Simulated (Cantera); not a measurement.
Cantera run, input and output.

```python
import numpy as np
import cantera as ct

gas = ct.Solution("gri30.yaml")
gas.TPX = 400, 101325, {'CH3OH': 1, 'O2': 1.25, 'N2': 4.7, 'H2O': 0.61}
inlet = ct.Reservoir(gas, clone=True)
gas.equilibrate("HP")  # start burning
reactor = ct.IdealGasConstPressureReactor(gas, energy="on", clone=False)
exhaust = ct.Reservoir(gas, clone=True)
tau = [0.13, 0.045, 0.015, 0.0052, 0.0018, 0.0006, 0.0002, 6.9e-05, 2.3e-05, 7.9e-06][0]
for a, b in ((inlet, reactor), (reactor, exhaust)):
    ct.MassFlowController(a, b, mdot=lambda t: reactor.mass / tau)
net = ct.ReactorNet([reactor])
show = ['CH3OH', 'O2', 'H2O', 'CH2CO', 'H2O2']

rows = []
print(f"{'tau/s':>10s}{'T/K':>9s}" + "".join(f"{s:>11s}" for s in show))
for tau in [0.13, 0.045, 0.015, 0.0052, 0.0018, 0.0006, 0.0002, 6.9e-05, 2.3e-05, 7.9e-06]:
    net.initial_time = 0.0
    net.advance(30 * tau)
    before = gas.X
    net.advance(40 * tau)
    drift = np.max(np.abs(gas.X - before) / (gas.X + 1e-9))
    rows.append([gas.T, *gas[show].X, drift])
    print(f"{tau:10.3e}{gas.T:9.1f}" + "".join(f"{x:11.3e}" for x in gas[show].X))
```

Output:

```
     tau/s      T/K      CH3OH         O2        H2O      CH2CO       H2O2
 1.300e-01   2076.5  1.183e-06  3.914e-04  2.867e-01  1.133e-09  3.080e-08
 4.500e-02   2061.4  2.346e-06  8.160e-04  2.850e-01  1.652e-09  5.690e-08
 1.500e-02   2035.5  4.771e-06  1.668e-03  2.823e-01  2.837e-09  1.008e-07
 5.200e-03   1997.4  9.692e-06  3.065e-03  2.784e-01  5.759e-09  1.650e-07
 1.800e-03   1946.0  2.079e-05  5.100e-03  2.735e-01  1.418e-08  2.585e-07
 6.000e-04   1883.3  5.050e-05  7.918e-03  2.681e-01  4.693e-08  3.942e-07
 2.000e-04   1812.5  1.464e-04  1.237e-02  2.639e-01  2.381e-07  5.824e-07
 6.900e-05    400.0  1.323e-01  1.653e-01  8.069e-02  1.160e-19  1.226e-17
 2.300e-05    400.0  1.323e-01  1.653e-01  8.069e-02  9.455e-23  9.993e-21
 7.900e-06    400.0  1.323e-01  1.653e-01  8.069e-02  5.973e-24  6.312e-22
```

Computed with Cantera and GRI-Mech 3.0 (53 species, 325 reactions). GRI-Mech 3.0 was tuned for natural gas; its chemistry of methanol as a main component is partial and can be far from experiment.
